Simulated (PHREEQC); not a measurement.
Part of a PHREEQC output (ion-association model, wateq4f.dat) (species under 1e-09 mol/kgw left out):

```
Initial solution 1.

-----------------------------Solution composition------------------------------

	Elements           Molality       Moles

	Cl                5.623e-02   5.623e-02
	Cu(2)             2.800e-02   2.800e-02
	Na                2.300e-04   2.300e-04
	Ni                1.200e-02   1.200e-02
	S(6)              1.820e-02   1.820e-02

----------------------------Description of solution----------------------------

                                       pH  =   2.213      Charge balance
                                       pe  =   4.000
                        Activity of water  =   0.998
                 Ionic strength (mol/kgw)  =   1.051e-01
                       Mass of water (kg)  =   1.000e+00
                 Total alkalinity (eq/kg)  =  -1.240e-02
                       Temperature (°C)  =  63.00
                  Electrical balance (eq)  =   2.023e-15
 Percent error, 100*(Cat-|An|)/(Cat+|An|)  =   0.00
                               Iterations  =   8
                                  Total H  = 1.110248e+02
                                  Total O  = 5.557902e+01

----------------------------Distribution of species----------------------------

                                               Log       Log       Log    mole V
   Species          Molality    Activity  Molality  Activity     Gamma  cm³/mol

   H+              7.541e-03   6.128e-03    -2.123    -2.213    -0.090      0.00
   H2O             5.551e+01   9.981e-01     1.744    -0.001     0.000     18.35
Cl            5.623e-02
   Cl-             5.064e-02   3.776e-02    -1.296    -1.423    -0.127     (0)
   CuCl+           4.895e-03   3.678e-03    -2.310    -2.434    -0.124     (0)
   NiCl+           4.032e-04   3.078e-04    -3.394    -3.512    -0.117     (0)
   CuCl2           1.048e-04   1.074e-04    -3.980    -3.969     0.011     (0)
   NiCl2           4.119e-05   4.220e-05    -4.385    -4.375     0.011     (0)
   CuCl3-          3.478e-08   2.613e-08    -7.459    -7.583    -0.124     (0)
Cu(2)         2.800e-02
   Cu+2            1.876e-02   6.948e-03    -1.727    -2.158    -0.431     (0)
   CuCl+           4.895e-03   3.678e-03    -2.310    -2.434    -0.124     (0)
   CuSO4           4.239e-03   4.343e-03    -2.373    -2.362     0.011     (0)
   CuCl2           1.048e-04   1.074e-04    -3.980    -3.969     0.011     (0)
   CuCl3-          3.478e-08   2.613e-08    -7.459    -7.583    -0.124     (0)
   CuOH+           1.506e-08   1.132e-08    -7.822    -7.946    -0.124     (0)
   Cu2(OH)2+2      4.683e-09   1.591e-09    -8.329    -8.798    -0.469     (0)
Na            2.300e-04
   Na+             2.266e-04   1.734e-04    -3.645    -3.761    -0.116     (0)
   NaSO4-          3.380e-06   2.610e-06    -5.471    -5.583    -0.112     (0)
Ni            1.200e-02
   Ni+2            9.552e-03   3.246e-03    -2.020    -2.489    -0.469     (0)
   NiSO4           2.003e-03   2.052e-03    -2.698    -2.688     0.011     (0)
   NiCl+           4.032e-04   3.078e-04    -3.394    -3.512    -0.117     (0)
   NiCl2           4.119e-05   4.220e-05    -4.385    -4.375     0.011     (0)
   Ni(SO4)2-2      5.887e-07   2.000e-07    -6.230    -6.699    -0.469     (0)
   NiOH+           1.022e-09   7.804e-10    -8.991    -9.108    -0.117     (0)
S(6)          1.820e-02
   SO4-2           7.094e-03   2.426e-03    -2.149    -2.615    -0.466     (0)
   HSO4-           4.859e-03   3.689e-03    -2.313    -2.433    -0.120     (0)
   CuSO4           4.239e-03   4.343e-03    -2.373    -2.362     0.011     (0)
   NiSO4           2.003e-03   2.052e-03    -2.698    -2.688     0.011     (0)
   NaSO4-          3.380e-06   2.610e-06    -5.471    -5.583    -0.112     (0)
   Ni(SO4)2-2      5.887e-07   2.000e-07    -6.230    -6.699    -0.469     (0)

------------------------------Saturation indices-------------------------------

  Phase               SI** log IAP   log K(336 K,   1 atm)

  Antlerite        -8.53     -0.24    8.29  Cu3(OH)4SO4
  Atacamite        -4.90      0.90    5.79  Cu2(OH)3Cl
  Brochantite     -13.32      2.02   15.34  Cu4(OH)6SO4
  Bunsenite        -8.53      1.94   10.47  NiO
  Chalcanthite     -2.26     -4.78   -2.52  CuSO4:5H2O
  Cu(OH)2          -5.11      2.27    7.38  Cu(OH)2
  CuOCuSO4        -11.09     -2.51    8.58  CuO:CuSO4
  CuSO4            -6.28     -4.77    1.51  CuSO4
  H2(g)           -12.43    -15.72   -3.30  H2
  H2O(g)           -0.64     -0.00    0.64  H2O
  Halite           -6.84     -5.18    1.66  NaCl
  Langite         -11.49      2.02   13.51  Cu4(OH)6SO4:H2O
  Melanothallite   -7.71     -5.00    2.71  CuCl2
  Mirabilite      -10.60    -10.15    0.46  Na2SO4:10H2O
  Morenosite       -2.99     -5.11   -2.12  NiSO4:7H2O
  Ni(OH)2         -11.39      1.94   13.32  Ni(OH)2
  Ni4(OH)6SO4     -31.30      0.70   32.00  Ni4(OH)6SO4
  O2(g)           -46.99    -50.06   -3.07  O2
  Retgersite       -3.16     -5.11   -1.95  NiSO4:6H2O
  Tenorite         -4.09      2.27    6.36  CuO
  Thenardite       -9.91    -10.14   -0.23  Na2SO4

**For a gas, SI = log10(fugacity). Fugacity = pressure * phi / 1 atm.
  For ideal gases, phi = 1.
```

Task: What share of the S does its main species hold, and what mean charge does dissolved S carry?

Result: SO4-2 holds 39 % of the S; over all its species the charge per S is -1.05.

This is a speciation only: nothing precipitates in the calculation. Species that the database lacks are ignored. At this temperature some constants are extrapolated from 25 °C, and those without enthalpy data are left unchanged. Rows of some solids may be left out of the saturation table. The pe isn't typed and stays at its default of 4, so the indices of metals, sulfur and redox gases mean little. Solids whose constants lack an enthalpy keep their 25 °C log K in the table.
